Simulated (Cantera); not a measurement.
Standard-state values (1 bar) from the NASA 1993 polynomials, evaluated with Cantera. Values are per mole of reaction as written; species without (g) are pure solids or liquids, kept so even where they would boil at 1 bar. TiO: taken at fixed stoichiometry.

Between 300 and 1875 K, where is each reaction favourable under standard conditions?
- 7 N2O(g) + 4 Ti → 7 N2(g) + Ti4O7
- Ti2O3 + 2 N(g) → N2O(g) + 2 TiO
- 3 Ti2O3 + N2O(g) → 6 TiO(g) + 2 NO2(g)


- 7 N2O(g) + 4 Ti → 7 N2(g) + Ti4O7: ΔG° is -3939 kJ at 300 K and -3786 kJ at 1875 K; it stays negative (K > 1). ΔH° is -3971 kJ and ΔS° -99 J/K at 1875 K.
- Ti2O3 + 2 N(g) → N2O(g) + 2 TiO: ΔG° is -400 kJ at 300 K and -211 kJ at 1875 K; it stays negative (K > 1). ΔH° is -437 kJ and ΔS° -121 J/K at 1875 K.
- 3 Ti2O3 + N2O(g) → 6 TiO(g) + 2 NO2(g): ΔG° is 4447 kJ at 300 K and 2458 kJ at 1875 K; it stays positive (K < 1). ΔH° is 4626 kJ and ΔS° 1156 J/K at 1875 K.
